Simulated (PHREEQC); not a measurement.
PHREEQC input (ion-association model, wateq4f.dat):

```
SOLUTION 1
  temp 25
  units mmol/kgw
  pH 7 charge
  N(5) 6.8
  K 6.8
  C(4) 1 CO2(g) -3.4
END
```

Output (species under 1e-12 mol/kgw left out):

```
Initial solution 1.

-----------------------------Solution composition------------------------------

	Elements           Molality       Moles

	C(4)              1.619e-05   1.619e-05  Equilibrium with CO2(g)
	K                 6.800e-03   6.800e-03
	N(5)              6.800e-03   6.800e-03

----------------------------Description of solution----------------------------

                                       pH  =   5.608      Charge balance
                                       pe  =   4.000
                        Activity of water  =   1.000
                 Ionic strength (mol/kgw)  =   6.803e-03
                       Mass of water (kg)  =   1.000e+00
                 Total alkalinity (eq/kg)  =  -1.059e-13
                       Total CO2 (mol/kg)  =   1.619e-05
                       Temperature (°C)  =  25.00
                  Electrical balance (eq)  =   1.059e-13
 Percent error, 100*(Cat-|An|)/(Cat+|An|)  =   0.00
                               Iterations  =   8
                                  Total H  = 1.110124e+02
                                  Total O  = 5.552665e+01

----------------------------Distribution of species----------------------------

                                               Log       Log       Log    mole V
   Species          Molality    Activity  Molality  Activity     Gamma  cm³/mol

   H+              2.665e-06   2.465e-06    -5.574    -5.608    -0.034      0.00
   OH-             4.435e-09   4.060e-09    -8.353    -8.391    -0.038     (0)
   H2O             5.551e+01   9.998e-01     1.744    -0.000     0.000     18.07
C(4)          1.619e-05
   CO2             1.353e-05   1.355e-05    -4.869    -4.868     0.001     (0)
   HCO3-           2.660e-06   2.445e-06    -5.575    -5.612    -0.037     (0)
   CO3-2           6.521e-11   4.651e-11   -10.186   -10.332    -0.147     (0)
K             6.800e-03
   K+              6.800e-03   6.226e-03    -2.167    -2.206    -0.038     (0)
N(5)          6.800e-03
   NO3-            6.800e-03   6.217e-03    -2.167    -2.206    -0.039     (0)

------------------------------Saturation indices-------------------------------

  Phase               SI** log IAP   log K(298 K,   1 atm)

  CO2(g)           -3.40     -4.87   -1.47  CO2
  H2(g)           -19.22    -22.37   -3.15  H2
  H2O(g)           -1.51     -0.00    1.51  H2O
  O2(g)           -44.76    -47.65   -2.89  O2

**For a gas, SI = log10(fugacity). Fugacity = pressure * phi / 1 atm.
  For ideal gases, phi = 1.
```

No solid was allowed to form. Species that the database lacks are ignored. Rows of some solids may be left out of the saturation table. The pe isn't typed and stays at its default of 4, so the indices of metals, sulfur and redox gases mean little.
